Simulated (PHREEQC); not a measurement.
**Buffer with buffer (model solution)**

Solution A (0.0061 mol/kgw NaHCO3, 0.051 mol/kgw K2HPO4 and 0.00063 mol/kgw NaCl) is mixed with solution B (0.005 mol/kgw KH2PO4, 0.012 mol/kgw NaOH and 0.00042 mol/kgw KCl) at 25 °C; shares are by mass of water, 1 kg in all. Oxygen alone is held at its pressure in air (log pO2 = -0.68). The system is closed to CO2. Solids allowed: Halite, Nahcolite, Natron. Others were left out.

The numbers come from PHREEQC with the ion-association model, wateq4f.dat.

```
share of solution B     pH  HPO4-2 (mol/kgw)  HCO3- (mol/kgw)  CO3-2 (mol/kgw)
-------------------  -----  ----------------  ---------------  ---------------
0                     8.83            0.0474          0.00565         0.000408
0.1                   9.18            0.0434          0.00470         0.000738
0.2                   9.50            0.0392          0.00363          0.00118
0.3                   9.80            0.0349          0.00257          0.00161
0.4                  10.10            0.0305          0.00160          0.00194
0.5                  10.41            0.0258         0.000854          0.00206
0.6                  10.71            0.0210         0.000406          0.00189
0.7                  10.98            0.0162         0.000181          0.00152
0.8                  11.23            0.0115          7.41e-5          0.00105
0.9                  11.46           0.00717          2.35e-5         0.000531
1                    11.67           0.00342                0                0
```

H3PO4, which wateq4f.dat lacks, is added to it with the constant of phreeqc.dat.
